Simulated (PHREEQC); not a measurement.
Spent oxide etchant (model solution)

Solution (25 °C): 0.0012 mol/kgw HF, 0.042 mol/kgw H2SiF6 and 0.0013 mol/kgw H3PO4. Closed to the air; pH follows from the charge balance.

Computed with PHREEQC (ion-association model, phreeqc.dat).

Q: Give the saturation index SI = log(IAP/K) of SiO2(a) (SiO2), Quartz (SiO2), Chalcedony (SiO2), before anything precipitates. Which could form?

A: SiO2(a) -0.19; Quartz +1.07; Chalcedony +0.65. Supersaturated: Quartz, Chalcedony. (pH 1.18.)

SiF6-2 is the database's only silicon fluoride.

A positive SI says that a solid can form, not how fast.
